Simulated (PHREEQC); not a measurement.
PHREEQC input (ion-association model, wateq4f.dat):

```
SOLUTION 1
  temp 25
  units mol/kgw
  pH 7 charge
  N(5) 0.084
  Cl 0.225
  Al 0.075
  S(6) 0.027
  Mn(2) 0.027
END
```

Output (species under 1e-10 mol/kgw left out):

```
Initial solution 1.

-----------------------------Solution composition------------------------------

	Elements           Molality       Moles

	Al                7.500e-02   7.500e-02
	Cl                2.250e-01   2.250e-01
	Mn(2)             2.700e-02   2.700e-02
	N(5)              8.400e-02   8.400e-02
	S(6)              2.700e-02   2.700e-02

----------------------------Description of solution----------------------------

                                       pH  =   1.225      Charge balance
                                       pe  =   4.000
                        Activity of water  =   0.992
                 Ionic strength (mol/kgw)  =   5.163e-01
                       Mass of water (kg)  =   1.000e+00
                 Total alkalinity (eq/kg)  =  -8.400e-02
                       Temperature (°C)  =  25.00
                  Electrical balance (eq)  =   3.484e-12
 Percent error, 100*(Cat-|An|)/(Cat+|An|)  =   0.00
                               Iterations  =  13
                                  Total H  = 1.110964e+02
                                  Total O  = 5.586622e+01

----------------------------Distribution of species----------------------------

                                               Log       Log       Log    mole V
   Species          Molality    Activity  Molality  Activity     Gamma  cm³/mol

   H+              7.795e-02   5.950e-02    -1.108    -1.225    -0.117      0.00
   H2O             5.551e+01   9.916e-01     1.744    -0.004     0.000     18.07
Al            7.500e-02
   Al+3            5.809e-02   5.110e-03    -1.236    -2.292    -1.056     (0)
   AlSO4+          1.636e-02   1.087e-02    -1.786    -1.964    -0.178     (0)
   Al(SO4)2-       3.480e-04   2.311e-04    -3.458    -3.636    -0.178     (0)
   AlHSO4+2        1.974e-04   5.734e-05    -3.705    -4.242    -0.537     (0)
   AlOH+2          3.731e-06   8.459e-07    -5.428    -6.073    -0.644     (0)
   Al(OH)2+        1.601e-10   1.105e-10    -9.796    -9.957    -0.161     (0)
Cl            2.250e-01
   Cl-             2.201e-01   1.411e-01    -0.657    -0.850    -0.193     (0)
   MnCl+           4.537e-03   3.081e-03    -2.343    -2.511    -0.168     (0)
   MnCl2           1.686e-04   1.898e-04    -3.773    -3.722     0.052     (0)
   MnCl3-          1.087e-05   7.380e-06    -4.964    -5.132    -0.168     (0)
Mn(2)         2.700e-02
   Mn+2            2.166e-02   5.359e-03    -1.664    -2.271    -0.607     (0)
   MnCl+           4.537e-03   3.081e-03    -2.343    -2.511    -0.168     (0)
   MnSO4           5.691e-04   6.409e-04    -3.245    -3.193     0.052     (0)
   MnCl2           1.686e-04   1.898e-04    -3.773    -3.722     0.052     (0)
   Mn(NO3)2        4.964e-05   5.591e-05    -4.304    -4.253     0.052     (0)
   MnCl3-          1.087e-05   7.380e-06    -4.964    -5.132    -0.168     (0)
N(5)          8.400e-02
   NO3-            8.390e-02   5.119e-02    -1.076    -1.291    -0.215     (0)
   Mn(NO3)2        4.964e-05   5.591e-05    -4.304    -4.253     0.052     (0)
S(6)          2.700e-02
   AlSO4+          1.636e-02   1.087e-02    -1.786    -1.964    -0.178     (0)
   HSO4-           5.858e-03   3.891e-03    -2.232    -2.410    -0.178     (0)
   SO4-2           3.317e-03   6.726e-04    -2.479    -3.172    -0.693     (0)
   MnSO4           5.691e-04   6.409e-04    -3.245    -3.193     0.052     (0)
   Al(SO4)2-       3.480e-04   2.311e-04    -3.458    -3.636    -0.178     (0)
   AlHSO4+2        1.974e-04   5.734e-05    -3.705    -4.242    -0.537     (0)

------------------------------Saturation indices-------------------------------

  Phase               SI** log IAP   log K(298 K,   1 atm)

  Al(OH)3(a)       -9.43      1.37   10.80  Al(OH)3
  Basaluminite    -22.82     -0.12   22.70  Al4(OH)10SO4
  Birnessite      -32.98     10.62   43.60  MnO2
  Boehmite         -7.21      1.38    8.58  AlOOH
  Diaspore         -5.50      1.38    6.88  AlOOH
  Gibbsite         -6.74      1.37    8.11  Al(OH)3
  H2(g)           -10.45    -13.60   -3.15  H2
  H2O(g)           -1.51     -0.00    1.51  H2O
  Hausmannite     -50.05     10.98   61.03  Mn3O4
  Jurbanite        -1.01     -4.24   -3.23  AlOHSO4
  Manganite       -19.94      5.40   25.34  MnOOH
  MnCl2:4H2O       -6.70     -3.99    2.71  MnCl2:4H2O
  MnSO4            -8.11     -5.44    2.67  MnSO4
  Nsutite         -31.94     10.62   42.56  MnO2
  O2(g)           -62.29    -65.19   -2.89  O2
  Pyrochroite     -15.03      0.17   15.20  Mn(OH)2
  Pyrolusite      -30.76     10.62   41.38  MnO2

**For a gas, SI = log10(fugacity). Fugacity = pressure * phi / 1 atm.
  For ideal gases, phi = 1.
```

This is a speciation only: nothing precipitates in the calculation. Rows of some solids may be left out of the saturation table. The pe isn't typed and stays at its default of 4, so the indices of metals, sulfur and redox gases mean little.
